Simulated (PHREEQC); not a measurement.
PHREEQC input (ion-association model, phreeqc.dat):

```
SOLUTION 1
  temp 25
  units mmol/kgw
  pH 7 charge
  K 12.1
  B 0.055
  P 3.5
  C(4) 1 CO2(g) -2
END
```

Output:

```
Initial solution 1.

-----------------------------Solution composition------------------------------

	Elements           Molality       Moles

	B                 5.500e-05   5.500e-05
	C(4)              6.270e-03   6.270e-03  Equilibrium with CO2(g)
	K                 1.210e-02   1.210e-02
	P                 3.500e-03   3.500e-03

----------------------------Description of solution----------------------------

                                       pH  =   7.541      Charge balance
                                       pe  =   4.000
    Specific Conductance (µS/cm,  25°C)  = 1313
                        Density (g/cm³)  =   0.99791
                               Volume (L)  =   1.00328
                        Activity of water  =   1.000
                 Ionic strength (mol/kgw)  =   1.469e-02
                       Mass of water (kg)  =   1.000e+00
                 Total alkalinity (eq/kg)  =   8.600e-03
                       Total CO2 (mol/kg)  =   6.270e-03
                       Temperature (°C)  =  25.00
                  Electrical balance (eq)  =   3.924e-14
 Percent error, 100*(Cat-|An|)/(Cat+|An|)  =   0.00
                               Iterations  =   8
                                  Total H  = 1.110229e+02
                                  Total O  = 5.553885e+01

----------------------------Distribution of species----------------------------

                                               Log       Log       Log    mole V
   Species          Molality    Activity  Molality  Activity     Gamma  cm³/mol

   OH-             3.989e-07   3.520e-07    -6.399    -6.453    -0.054     -4.01
   H+              3.192e-08   2.874e-08    -7.496    -7.541    -0.046      0.00
   H2O             5.551e+01   9.996e-01     1.744    -0.000     0.000     18.07
B             5.500e-05
   H3BO3           5.378e-05   5.396e-05    -4.269    -4.268     0.001     39.23
   H2BO3-          1.220e-06   1.080e-06    -5.914    -5.966    -0.053     (0)
C(4)          6.270e-03
   HCO3-           5.918e-03   5.263e-03    -2.228    -2.279    -0.051     24.80
   CO2             3.391e-04   3.403e-04    -3.470    -3.468     0.001     34.43
   CO3-2           1.372e-05   8.588e-06    -4.863    -5.066    -0.204     -4.93
   (CO2)2          2.118e-09   2.125e-09    -8.674    -8.673     0.001     68.87
H(0)          1.166e-26
   H2              5.829e-27   5.848e-27   -26.234   -26.233     0.001     28.61
K             1.210e-02
   K+              1.206e-02   1.065e-02    -1.919    -1.973    -0.054      9.09
   KHPO4-          3.798e-05   3.378e-05    -4.420    -4.471    -0.051     38.21
O(0)          2.427e-40
   O2              1.214e-40   1.218e-40   -39.916   -39.914     0.001     30.40
P             3.500e-03
   HPO4-2          2.615e-03   1.627e-03    -2.582    -2.789    -0.206      7.05
   H2PO4-          8.466e-04   7.530e-04    -3.072    -3.123    -0.051     33.31
   KHPO4-          3.798e-05   3.378e-05    -4.420    -4.471    -0.051     38.21
   PO4-3           7.704e-08   2.551e-08    -7.113    -7.593    -0.480    -22.49
   H3PO4           3.176e-09   3.187e-09    -8.498    -8.497     0.001     47.41

------------------------------Saturation indices-------------------------------

  Phase               SI** log IAP   log K(298 K,   1 atm)

  CO2(g)           -2.00     -3.47   -1.47  CO2	 Pressure   0.0 atm, phi 1.000
  H2(g)           -23.13    -26.23   -3.10  H2
  H2O(g)           -1.50     -0.00    1.50  H2O
  O2(g)           -37.02    -39.91   -2.89  O2

**For a gas, SI = log10(fugacity). Fugacity = pressure * phi / 1 atm.
  For ideal gases, phi = 1.
```

Precipitation was switched off in this run. Species that the database lacks are ignored. Rows of some solids may be left out of the saturation table. The pe isn't typed and stays at its default of 4, so the indices of metals, sulfur and redox gases mean little.
